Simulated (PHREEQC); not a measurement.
PHREEQC input (ion-association model, phreeqc.dat):

```
SOLUTION 1
  temp 20
  units mmol/kgw
  pH 7 charge
  Cl 3.23
  Cu(2) 1.4
  B 24
END
```

Output (species under 1e-12 mol/kgw left out):

```
Initial solution 1.

-----------------------------Solution composition------------------------------

	Elements           Molality       Moles

	B                 2.400e-02   2.400e-02
	Cl                3.230e-03   3.230e-03
	Cu(2)             1.400e-03   1.400e-03

----------------------------Description of solution----------------------------

                                       pH  =   3.395      Charge balance
                                       pe  =   4.000
    Specific Conductance (µS/cm,  20°C)  = 458
                        Density (g/cm³)  =   0.99894
                               Volume (L)  =   1.00275
                        Activity of water  =   1.000
                 Ionic strength (mol/kgw)  =   4.616e-03
                       Mass of water (kg)  =   1.000e+00
                 Total alkalinity (eq/kg)  =  -4.300e-04
                       Temperature (°C)  =  20.00
                  Electrical balance (eq)  =   1.061e-15
 Percent error, 100*(Cat-|An|)/(Cat+|An|)  =   0.00
                               Iterations  =  10
                                  Total H  = 1.110849e+02
                                  Total O  = 5.557822e+01

----------------------------Distribution of species----------------------------

                                               Log       Log       Log    mole V
   Species          Molality    Activity  Molality  Activity     Gamma  cm³/mol

   H+              4.301e-04   4.026e-04    -3.366    -3.395    -0.029      0.00
   OH-             1.829e-11   1.699e-11   -10.738   -10.770    -0.032     -4.29
   H2O             5.551e+01   9.995e-01     1.744    -0.000     0.000     18.05
B             2.400e-02
   H3BO3           2.400e-02   2.403e-02    -1.620    -1.619     0.000     38.83
   H2BO3-          3.365e-08   3.129e-08    -7.473    -7.505    -0.031     (0)
Cl            3.230e-03
   Cl-             3.223e-03   2.996e-03    -2.492    -2.523    -0.032     17.94
   CuCl+           7.122e-06   6.623e-06    -5.147    -5.179    -0.032      2.05
   CuCl2           1.007e-08   1.009e-08    -7.997    -7.996     0.000     24.79
Cu(2)         1.400e-03
   Cu+2            1.393e-03   1.054e-03    -2.856    -2.977    -0.121    -26.46
   CuCl+           7.122e-06   6.623e-06    -5.147    -5.179    -0.032      2.05
   CuOH+           2.812e-08   2.615e-08    -7.551    -7.582    -0.032     (0)
   CuCl2           1.007e-08   1.009e-08    -7.997    -7.996     0.000     24.79
   Cu2(OH)2+2      2.414e-10   1.807e-10    -9.617    -9.743    -0.126     (0)
   Cu(OH)2         1.355e-10   1.356e-10    -9.868    -9.868     0.000     (0)

------------------------------Saturation indices-------------------------------

  Phase               SI** log IAP   log K(293 K,   1 atm)

  H2(g)           -14.83    -17.92   -3.09  H2
  H2O(g)           -1.63     -0.00    1.63  H2O
  O2(g)           -55.33    -58.19   -2.85  O2

**For a gas, SI = log10(fugacity). Fugacity = pressure * phi / 1 atm.
  For ideal gases, phi = 1.
```

No solid was allowed to form. Species that the database lacks are ignored. Rows of some solids may be left out of the saturation table. The pe isn't typed and stays at its default of 4, so the indices of metals, sulfur and redox gases mean little.
